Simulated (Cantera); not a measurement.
## Adiabatic ignition

An adiabatic, constant-volume homogeneous reactor starts with 2.59 % C2H4, 20.4 % O2, 77.0 % N2, at 1598 K and 7500 Torr.

Detailed kinetics in Cantera: GRI-Mech 3.0 (53 species, 325 reactions). GRI-Mech 3.0 was tuned for natural gas; its chemistry of ethylene as a main component is partial and can be far from experiment.

```
t (s)     T (K)  P (bar)  x C2H4   x O2      x OH       x O      x NO     x N2O
--------  -----  -------  ------  -----  --------  --------  --------  --------
1.00e-6    1598    10.00  0.0259  0.204   1.02e-7   6.90e-8    <1e-12  5.36e-12
3.59e-6    1655     10.4  0.0197  0.196  0.000836  0.000349   4.68e-9   2.01e-8
1.29e-5    2621     16.5  <1e-12  0.125   0.00759   0.00340  0.000216   5.14e-6
4.64e-5    2651     16.7  <1e-12  0.124   0.00678   0.00254  0.000958   4.47e-6
0.000167   2646     16.6  <1e-12  0.123   0.00667   0.00247   0.00337   4.43e-6
0.000599   2631     16.5  <1e-12  0.120   0.00638   0.00229   0.00974   4.38e-6
0.00215    2612     16.4  <1e-12  0.116   0.00602   0.00208    0.0181   4.40e-6
0.00774    2607     16.4  <1e-12  0.115   0.00593   0.00203    0.0200   4.42e-6
0.0278     2607     16.4  <1e-12  0.115   0.00593   0.00203    0.0200   4.42e-6
0.100      2607     16.4  <1e-12  0.115   0.00593   0.00203    0.0200   4.42e-6
```
x: mole fraction; the columns are a selection and need not sum to one.

| Item | Value |
|---|---|
| time of steepest temperature rise | 4.45 µs |
| temperature at 0.100 s | 2607 K |
| equilibrium temperature | 2607 K |
| x(C2H4) at 0.100 s | <1e-12 (gas-phase equilibrium <1e-12) |
| x(O2) at 0.100 s | 0.115 (gas-phase equilibrium 0.115) |
| x(OH) at 0.100 s | 0.00593 (gas-phase equilibrium 0.00593) |
